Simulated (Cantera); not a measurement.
Mixture: C₂H₄ : O₂ : N₂ = 1 : 3.57 : 13.9 (molar parts), equivalence ratio 0.84, at 810000 Pa, adiabatic and at constant pressure. Ignition delay is the time to a rise of 400 K.

Computed with Cantera and GRI-Mech 3.0 (53 species, 325 reactions). GRI-Mech 3.0 was tuned for natural gas; its chemistry of ethylene as a main component is partial and can be far from experiment. Where the delays flatten at high temperature, the 400 K rule measures the pace of heat release, not the induction time.

Predict: delay at 1223 K; delay at 1323 K; delay at 1423 K; delay at 1523 K; delay at 1623 K; apparent activation energy between 1573 and 1673 K.


- delay at 1223 K = 0.508 ms
- delay at 1323 K = 57.1 µs
- delay at 1423 K = 12.7 µs
- delay at 1523 K = 5.82 µs
- delay at 1623 K = 3.50 µs
- apparent activation energy between 1573 and 1673 K = 95 kJ/mol
